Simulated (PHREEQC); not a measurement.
Part of a PHREEQC output (ion-association model, phreeqc.dat) (species under 1e-09 mol/kgw left out):

```
Initial solution 1.

-----------------------------Solution composition------------------------------

	Elements           Molality       Moles

	F                 3.260e-03   3.260e-03
	N(5)              3.000e-01   3.000e-01
	P                 1.100e-03   1.100e-03
	Si                1.100e-04   1.100e-04

----------------------------Description of solution----------------------------

                                       pH  =   0.629      Charge balance
                                       pe  =   4.000
    Specific Conductance (µS/cm,  25°C)  = 95634
                        Density (g/cm³)  =   1.00694
                               Volume (L)  =   1.01206
                        Activity of water  =   0.990
                 Ionic strength (mol/kgw)  =   3.001e-01
                       Mass of water (kg)  =   1.000e+00
                 Total alkalinity (eq/kg)  =  -3.044e-01
                       Temperature (°C)  =  25.00
                  Electrical balance (eq)  =  -5.575e-15
 Percent error, 100*(Cat-|An|)/(Cat+|An|)  =  -0.00
                               Iterations  =  12
                                  Total H  = 1.113194e+02
                                  Total O  = 5.641105e+01

----------------------------Distribution of species----------------------------

                                               Log       Log       Log    mole V
   Species          Molality    Activity  Molality  Activity     Gamma  cm³/mol

   H+              3.001e-01   2.347e-01    -0.523    -0.629    -0.107      0.00
   H2O             5.551e+01   9.897e-01     1.744    -0.004     0.000     18.07
F             3.260e-03
   HF              3.233e-03   3.465e-03    -2.490    -2.460     0.030     12.50
   F-              1.461e-05   9.842e-06    -4.835    -5.007    -0.171     -0.83
   SiF6-2          1.952e-06   5.039e-07    -5.709    -6.298    -0.588     44.52
   HF2-            1.784e-07   1.308e-07    -6.749    -6.883    -0.135     22.55
N(5)          3.000e-01
   NO3-            3.000e-01   1.976e-01    -0.523    -0.704    -0.181     30.00
P             1.100e-03
   H3PO4           1.055e-03   1.130e-03    -2.977    -2.947     0.030     47.41
   H2PO4-          4.532e-05   3.270e-05    -4.344    -4.485    -0.142     34.03
Si            1.100e-04
   H4SiO4          1.080e-04   1.158e-04    -3.966    -3.936     0.030     52.08
   SiF6-2          1.952e-06   5.039e-07    -5.709    -6.298    -0.588     44.52

------------------------------Saturation indices-------------------------------

  Phase               SI** log IAP   log K(298 K,   1 atm)

  Chalcedony       -0.38     -3.93   -3.55  SiO2
  H2(g)            -9.31    -12.41   -3.10  H2
  H2O(g)           -1.51     -0.00    1.50  H2O
  O2(g)           -64.68    -67.57   -2.89  O2
  Quartz            0.05     -3.93   -3.98  SiO2
  SiO2(a)          -1.22     -3.93   -2.71  SiO2

**For a gas, SI = log10(fugacity). Fugacity = pressure * phi / 1 atm.
  For ideal gases, phi = 1.
```

### Question
What share of the Si does its main species hold, and what mean charge does dissolved Si carry?

### Answer
H4SiO4 holds 98 % of the Si; over all its species the charge per Si is -0.04.

No solid was allowed to form. SiF6-2 is the database's only silicon fluoride. Rows of some solids may be left out of the saturation table. The pe isn't typed and stays at its default of 4, so the indices of metals, sulfur and redox gases mean little.
